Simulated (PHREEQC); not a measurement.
PHREEQC input (ion-association model, wateq4f.dat):

```
SOLUTION_SPECIES
  PO4-3 + 3H+ = H3PO4  # constants of phreeqc.dat
    -log_k 21.721
    -delta_h -10.1 kJ
SOLUTION 1
  temp 25
  units mmol/kgw
  pH 7 charge
  P 3.1
  Na 3.138
  As(5) 2.1
END
```

Output (species under 1e-08 mol/kgw left out):

```
Initial solution 1.

-----------------------------Solution composition------------------------------

	Elements           Molality       Moles

	As(5)             2.100e-03   2.100e-03
	Na                3.138e-03   3.138e-03
	P                 3.100e-03   3.100e-03

----------------------------Description of solution----------------------------

                                       pH  =   2.930      Charge balance
                                       pe  =   4.000
                        Activity of water  =   1.000
                 Ionic strength (mol/kgw)  =   4.394e-03
                       Mass of water (kg)  =   1.000e+00
                 Total alkalinity (eq/kg)  =  -2.062e-03
                       Temperature (°C)  =  25.00
                  Electrical balance (eq)  =   1.057e-18
 Percent error, 100*(Cat-|An|)/(Cat+|An|)  =   0.00
                               Iterations  =  10
                                  Total H  = 1.110249e+02
                                  Total O  = 5.552702e+01

----------------------------Distribution of species----------------------------

                                               Log       Log       Log    mole V
   Species          Molality    Activity  Molality  Activity     Gamma  cm³/mol

   H+              1.255e-03   1.176e-03    -2.901    -2.930    -0.028      0.00
   H2O             5.551e+01   9.998e-01     1.744    -0.000     0.000     18.07
As(5)         2.100e-03
   H2AsO4-         1.724e-03   1.605e-03    -2.764    -2.795    -0.031     (0)
   H3AsO4          3.762e-04   3.766e-04    -3.425    -3.424     0.000     (0)
   HAsO4-2         1.256e-07   9.439e-08    -6.901    -7.025    -0.124     (0)
Na            3.138e-03
   Na+             3.138e-03   2.923e-03    -2.503    -2.534    -0.031     (0)
P             3.100e-03
   H2PO4-          2.669e-03   2.490e-03    -2.574    -2.604    -0.030     (0)
   H3PO4           4.307e-04   4.311e-04    -3.366    -3.365     0.000     (0)
   HPO4-2          1.740e-07   1.314e-07    -6.759    -6.881    -0.122     (0)

------------------------------Saturation indices-------------------------------

  Phase               SI** log IAP   log K(298 K,   1 atm)

  As2O5(cr)       -15.08     -6.85    8.23  As2O5
  H2(g)           -13.86    -17.01   -3.15  H2
  H2O(g)           -1.51     -0.00    1.51  H2O
  O2(g)           -55.47    -58.36   -2.89  O2

**For a gas, SI = log10(fugacity). Fugacity = pressure * phi / 1 atm.
  For ideal gases, phi = 1.
```

Precipitation was switched off in this run. H3PO4, which wateq4f.dat lacks, is added to it with the constant of phreeqc.dat. Rows of some solids may be left out of the saturation table. The pe isn't typed and stays at its default of 4, so the indices of metals, sulfur and redox gases mean little.
